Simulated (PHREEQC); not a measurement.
Part of a PHREEQC output (ion-association model, wateq4f.dat) (species under 1e-09 mol/kgw left out):

```
Initial solution 1.

-----------------------------Solution composition------------------------------

	Elements           Molality       Moles

	Fe(3)             2.400e-04   2.400e-04
	K                 4.700e-04   4.700e-04
	N(5)              7.200e-04   7.200e-04
	Na                1.980e-01   1.980e-01
	P                 4.700e-04   4.700e-04
	S(6)              9.900e-02   9.900e-02

----------------------------Description of solution----------------------------

                                       pH  =   4.254      Charge balance
                                       pe  =   4.000
                        Activity of water  =   0.995
                 Ionic strength (mol/kgw)  =   2.603e-01
                       Mass of water (kg)  =   1.000e+00
                 Total alkalinity (eq/kg)  =  -4.800e-04
                       Temperature (°C)  =  20.00
                  Electrical balance (eq)  =   1.527e-15
 Percent error, 100*(Cat-|An|)/(Cat+|An|)  =   0.00
                               Iterations  =  10
                                  Total H  = 1.110138e+02
                                  Total O  = 5.590647e+01

----------------------------Distribution of species----------------------------

                                               Log       Log       Log    mole V
   Species          Molality    Activity  Molality  Activity     Gamma  cm³/mol

   H+              7.067e-05   5.575e-05    -4.151    -4.254    -0.103      0.00
   H2O             5.551e+01   9.952e-01     1.744    -0.002     0.000     18.05
Fe(3)         2.400e-04
   Fe(OH)2+        8.458e-05   6.190e-05    -4.073    -4.208    -0.136     (0)
   FeOH+2          4.634e-05   1.270e-05    -4.334    -4.896    -0.562     (0)
   FeH2PO4+2       4.320e-05   1.239e-05    -4.365    -4.907    -0.542     (0)
   FeSO4+          4.311e-05   3.119e-05    -4.365    -4.506    -0.141     (0)
   Fe(SO4)2-       1.939e-05   1.433e-05    -4.712    -4.844    -0.131     (0)
   Fe+3            1.257e-06   1.486e-07    -5.901    -6.828    -0.927     (0)
   Fe2(OH)2+4      6.771e-07   5.355e-09    -6.169    -8.271    -2.102     (0)
   Fe3(OH)4+5      2.130e-07   1.107e-10    -6.672    -9.956    -3.284     (0)
   Fe(OH)3         1.074e-07   1.140e-07    -6.969    -6.943     0.026     (0)
   FeHSO4+2        1.570e-08   4.683e-09    -7.804    -8.329    -0.525     (0)
   FeHPO4+         1.548e-08   1.136e-08    -7.810    -7.945    -0.134     (0)
K             4.700e-04
   K+              4.157e-04   2.884e-04    -3.381    -3.540    -0.159     (0)
   KSO4-           5.427e-05   3.971e-05    -4.265    -4.401    -0.136     (0)
N(5)          7.200e-04
   NO3-            7.200e-04   4.847e-04    -3.143    -3.315    -0.172     (0)
Na            1.980e-01
   Na+             1.793e-01   1.314e-01    -0.746    -0.881    -0.135     (0)
   NaSO4-          1.866e-02   1.366e-02    -1.729    -1.865    -0.136     (0)
   NaHPO4-         1.174e-07   8.588e-08    -6.931    -7.066    -0.136     (0)
P             4.700e-04
   H2PO4-          4.232e-04   3.097e-04    -3.373    -3.509    -0.136     (0)
   FeH2PO4+2       4.320e-05   1.239e-05    -4.365    -4.907    -0.542     (0)
   H3PO4           2.253e-06   2.392e-06    -5.647    -5.621     0.026     (0)
   HPO4-2          1.223e-06   3.352e-07    -5.913    -6.475    -0.562     (0)
   NaHPO4-         1.174e-07   8.588e-08    -6.931    -7.066    -0.136     (0)
   FeHPO4+         1.548e-08   1.136e-08    -7.810    -7.945    -0.134     (0)
S(6)          9.900e-02
   SO4-2           8.005e-02   2.142e-02    -1.097    -1.669    -0.573     (0)
   NaSO4-          1.866e-02   1.366e-02    -1.729    -1.865    -0.136     (0)
   HSO4-           1.464e-04   1.043e-04    -3.834    -3.982    -0.147     (0)
   KSO4-           5.427e-05   3.971e-05    -4.265    -4.401    -0.136     (0)
   FeSO4+          4.311e-05   3.119e-05    -4.365    -4.506    -0.141     (0)
   Fe(SO4)2-       1.939e-05   1.433e-05    -4.712    -4.844    -0.131     (0)
   FeHSO4+2        1.570e-08   4.683e-09    -7.804    -8.329    -0.525     (0)

------------------------------Saturation indices-------------------------------

  Phase               SI** log IAP   log K(293 K,   1 atm)

  Fe(OH)3(a)        1.04      5.93    4.89  Fe(OH)3
  Goethite          6.75      5.93   -0.82  FeOOH
  H2(g)           -16.51    -19.64   -3.13  H2
  H2O(g)           -1.64     -0.00    1.64  H2O
  Hematite         15.48     11.86   -3.62  Fe2O3
  Jarosite(ss)      7.91     -1.92   -9.83  (K0.77Na0.03H0.2)Fe3(SO4)2(OH)6
  Jarosite-K        6.97     -1.85   -8.82  KFe3(SO4)2(OH)6
  Jarosite-Na       5.63      0.81   -4.83  NaFe3(SO4)2(OH)6
  JarositeH         2.13     -2.57   -4.70  (H3O)Fe3(SO4)2(OH)6
  Maghemite         5.47     11.86    6.39  Fe2O3
  Mirabilite       -2.10     -3.45   -1.35  Na2SO4:10H2O
  O2(g)           -51.90    -54.75   -2.85  O2
  Strengite         4.93    -21.44  -26.37  FePO4:2H2O
  Thenardite       -3.26     -3.43   -0.17  Na2SO4

**For a gas, SI = log10(fugacity). Fugacity = pressure * phi / 1 atm.
  For ideal gases, phi = 1.
```

### Question
What share of the Na does its main species hold, and what mean charge does dissolved Na carry?

### Answer
Na+ holds 91 % of the Na; over all its species the charge per Na is 0.81.

This is a speciation only: nothing precipitates in the calculation. The solution is supersaturated, for example in Strengite, Jarosite-K, so a real one may precipitate; this is no full list. Species that the database lacks are ignored. H3PO4, which wateq4f.dat lacks, is added to it with the constant of phreeqc.dat. Rows of some solids may be left out of the saturation table. The pe isn't typed and stays at its default of 4, so the indices of metals, sulfur and redox gases mean little.
